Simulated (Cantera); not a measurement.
Input: 1 mol FeS, a varied amount of O₂, at 0.420 bar.

Method: chemical equilibrium by Gibbs-energy minimisation in Cantera with the NASA 1993 tables (ideal gas, pure condensed phases). Candidate condensed phases: Fe, FeO, FeS, FeSO₄, FeS₂, Fe₂O₃, Fe₂(SO₄)₃, Fe₃O₄, S; 12 gas species. Metal and sulfide melt together well below either melting point, which pure phases cannot show. Mutual solubility and eutectic melting of coexisting phases are not modelled. The tables' stoichiometric FeO is somewhat more stable than real wüstite, so its field is too wide. FeO, FeS: taken at fixed stoichiometry. The numbers say what is thermodynamically allowed, not how fast it happens.

Stable condensed phases, one row left out:

```
T in K \ n(O₂) in mol
         0.45 0.59 0.79    1  1.4  1.8  2.4
   1573     A    A    A    A    B    C    D
   1473     A    A    A    A    B    D    D
   1273     E    E    E    E    E    D    D
   1173     E    E    E    E    E    D    D
   1073     E    E    E    E    E    D    D
    973     E    E    E    E    E    D    D
    873     F    F    F    F    F    G    H
    773     F    F    F    F    F    G    H
    673     I    I    I    I    I    G    H
```

A: FeO + FeS; B: FeO; C: Fe₂O₃ + Fe₃O₄; D: Fe₂O₃; E: FeS + Fe₃O₄; F: FeS₂ + Fe₃O₄; G: FeSO₄ + Fe₂O₃; H: Fe₂O₃ + Fe₂(SO₄)₃; I: FeS₂ + Fe₂O₃.

Problem. Give the row for 1373 K.

Solution. 0.45: FeS + Fe₃O₄; 0.59: FeS + Fe₃O₄; 0.79: FeS + Fe₃O₄; 1: FeS + Fe₃O₄; 1.4: FeS + Fe₃O₄; 1.8: Fe₂O₃; 2.4: Fe₂O₃.
